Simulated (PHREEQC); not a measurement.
Part of a PHREEQC output (ion-association model, phreeqc.dat) (species under 1e-09 mol/kgw left out):

```
Initial solution 1.

-----------------------------Solution composition------------------------------

	Elements           Molality       Moles

	Al                1.100e-03   1.100e-03
	Cl                3.300e-03   3.300e-03

----------------------------Description of solution----------------------------

                                       pH  =   3.720      Charge balance
                                       pe  =   4.000
    Specific Conductance (µS/cm,  49°C)  = 721
                        Density (g/cm³)  =   0.98861
                               Volume (L)  =   1.01167
                        Activity of water  =   1.000
                 Ionic strength (mol/kgw)  =   6.217e-03
                       Mass of water (kg)  =   1.000e+00
                 Total alkalinity (eq/kg)  =  -1.236e-17
                       Temperature (°C)  =  49.00
                  Electrical balance (eq)  =   4.173e-16
 Percent error, 100*(Cat-|An|)/(Cat+|An|)  =   0.00
                               Iterations  =  11
                                  Total H  = 1.110128e+02
                                  Total O  = 5.550642e+01

----------------------------Distribution of species----------------------------

                                               Log       Log       Log    mole V
   Species          Molality    Activity  Molality  Activity     Gamma  cm³/mol

   H+              2.060e-04   1.904e-04    -3.686    -3.720    -0.034      0.00
   H2O             5.551e+01   9.999e-01     1.744    -0.000     0.000     18.23
Al            1.100e-03
   Al+3            9.232e-04   4.560e-04    -3.035    -3.341    -0.306    -43.68
   AlOH+2          1.477e-04   1.052e-04    -3.831    -3.978    -0.147    -28.55
   Al(OH)2+        2.899e-05   2.664e-05    -4.538    -4.575    -0.037     (0)
   Al(OH)3         9.196e-08   9.209e-08    -7.036    -7.036     0.001     (0)
   Al(OH)4-        1.597e-09   1.464e-09    -8.797    -8.834    -0.038     (0)
Cl            3.300e-03
   Cl-             3.300e-03   3.021e-03    -2.481    -2.520    -0.038     18.30

------------------------------Saturation indices-------------------------------

  Phase               SI** log IAP   log K(322 K,   1 atm)

  Al(OH)3(a)       -1.53      7.82    9.35  Al(OH)3
  Gibbsite          0.95      7.82    6.86  Al(OH)3
  H2(g)           -15.55    -18.69   -3.14  H2
  H2O(g)           -0.94     -0.00    0.94  H2O
  O2(g)           -44.81    -47.84   -3.03  O2

**For a gas, SI = log10(fugacity). Fugacity = pressure * phi / 1 atm.
  For ideal gases, phi = 1.
```

Q: What share of the Al does its main species hold, and what mean charge does dissolved Al carry?

A: Al+3 holds 84 % of the Al; over all its species the charge per Al is 2.81.

This is a speciation only: nothing precipitates in the calculation. The solution is supersaturated, for example in Gibbsite (slow to form), so a real one may precipitate; this is no full list. Species that the database lacks are ignored. Constants without temperature data keep their 25 °C values here. Rows of some solids may be left out of the saturation table. The pe isn't typed and stays at its default of 4, so the indices of metals, sulfur and redox gases mean little. The printed conductance leaves out ions that have no diffusion coefficient in the database. Solids whose constants lack an enthalpy keep their 25 °C log K in the table.
